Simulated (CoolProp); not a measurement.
A single-stage vapour-compression cycle with the fluid: evaporating at 205.15 K (dew point), condensing at 264.15 K (bubble point), superheat 0 K, subcooling 5 K, compressor efficiency 0.65, no pressure losses. The same conditions are run with several fluids, on thermodynamics alone (safety and materials aside).

Model: reference Helmholtz-energy equation of state of each fluid (ammonia: Gao 2020; R143a: Lemmon and Jacobsen 2000; R13: Platzer 1990; CHF3 (R23): Penoncello 2003; CH3F (R41): Lemmon 2006), in CoolProp. The equations of Platzer and Polt are older, rougher fits.

Q: Rank ammonia, R143a, R13, CHF3 (R23), CH3F (R41) by cooling COP, highest first.

A: R143a (1.81), CH3F (R41) (1.70), ammonia (1.69), CHF3 (R23) (1.65), R13 (1.63)

```tsv
fluid	pressure ratio	discharge temperature (K)	refrigerating effect (kJ/kg)	volumetric capacity (kJ/m³)
ammonia	24.0	531.6	1220	155
R143a	13.7	319.6	168	285
R13	7.91	310.9	88.6	1140
CHF3 (R23)	9.07	347.6	153	1440
CH3F (R41)	9.13	394.9	353	1300
```
